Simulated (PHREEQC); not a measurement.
Na2CO3 is added in steps, without added water, to 1 kg of water holding 0.0027 mol KH2PO4, 3.3e-05 mol Na2B4O7 and 0.0048 mol KCl, at 20 °C. Oxygen alone is held at its pressure in air (log pO2 = -0.68). No CO2 enters from the air. No solid was allowed to form.

Base run: PHREEQC, ion-association model, phreeqc.dat. Each further column changes one thing. The table gives H3BO3 (mol/kgw).

| Na2CO3 added (mol) | base | all activity coefficients set to 1 | Davies equation for every ion | database wateq4f.dat | metal-ligand complexes left out |
|---|---|---|---|---|---|
| 0 | 0.000132 | 0.000132 | 0.000132 | 0.000132 | 0.000132 |
| 0.0009975 | 0.000131 | 0.000131 | 0.000131 | 0.000131 | 0.000131 |
| 0.001852 | 0.000129 | 0.000129 | 0.000129 | 0.000129 | 0.000129 |
| 0.00285 | 7.97e-5 | ___ | 8.00e-5 | 7.94e-5 | 7.86e-5 |
| 0.003847 | 2.95e-5 | ___ | 2.98e-5 | 2.92e-5 | 2.83e-5 |
| 0.004703 | 1.92e-5 | ___ | 1.94e-5 | 1.90e-5 | 1.82e-5 |
| 0.0057 | 1.39e-5 | ___ | 1.41e-5 | 1.37e-5 | 1.31e-5 |

Problem. Complete the blanks.

Solution. 
- 0.00285, all activity coefficients set to 1: 7.42e-5
- 0.003847, all activity coefficients set to 1: 2.53e-5
- 0.004703, all activity coefficients set to 1: 1.62e-5
- 0.0057, all activity coefficients set to 1: 1.16e-5

 H3PO4, which wateq4f.dat lacks, is added to it with the constant of phreeqc.dat. phreeqc.dat and wateq4f.dat share most of their constants, so their agreement is no independent check.
